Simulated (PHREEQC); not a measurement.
0.023 g of hydrous ferric oxide (600 m²/g; 0.2 weak and 0.005 strong sites per Fe, Dzombak-Morel constants, diffuse double layer) in 1 kg of water with 0.3 mol/kgw of an inert sodium salt and 1.3e-06 mol/kgw NaF and 7.5e-06 mol/kgw PbCl2, at 25 °C; the pH is set by adding NaOH or the inert anion's acid. Oxygen alone is held at its pressure in air (log pO2 = -0.68). The system is closed to CO2. No solid was allowed to form.

Base run: PHREEQC, ion-association model, wateq4f.dat. Each further column changes one thing. The table gives F sorbed (%).

| pH | base | no electrostatic term (-no_edl) | background salt from 0.3 to 0.03 mol/kgw | oxide from 0.023 to 0.11 g/kgw | 3.2e-05 mol/kgw NaH2PO4 added |
|---|---|---|---|---|---|
| 3 | 5.6 | 0.0 | ? | 22.1 | 0.5 |
| 3.75 | 8.5 | 0.1 | 45.2 | ? | 0.6 |
| 4.5 | 8.1 | 0.1 | 36.0 | 29.5 | 0.4 |
| 4.88 | 6.9 | 0.1 | 28.1 | 26.2 | 0.3 |
| 5.62 | 4.0 | 0.1 | 13.5 | ? | 0.2 |
| 6.38 | 1.8 | 0.1 | ? | 7.6 | 0.1 |
| 7.12 | 0.7 | 0.1 | 1.5 | ? | 0.0 |
| 7.5 | 0.4 | 0.1 | 0.7 | 1.5 | 0.0 |
| 8.25 | 0.1 | 0.1 | 0.2 | 0.4 | 0.0 |
| 9 | 0.0 | 0.1 | 0.0 | 0.1 | 0.0 |

Question: Some entries are withheld; supply them.

Answer: 
- 3, background salt from 0.3 to 0.03 mol/kgw: 36.1
- 3.75, oxide from 0.023 to 0.11 g/kgw: 30.7
- 5.62, oxide from 0.023 to 0.11 g/kgw: 16.5
- 6.38, background salt from 0.3 to 0.03 mol/kgw: 5.1
- 7.12, oxide from 0.023 to 0.11 g/kgw: 2.8

The oxide is taken as insoluble; below pH 4 it would dissolve. In at least one series the solution becomes supersaturated in solids that the run did not let form, among them Clpyromorphite, Hxypyromorphite. H3PO4, which wateq4f.dat lacks, is added to it with the constant of phreeqc.dat. The database has no phosphate complexes of Pb.
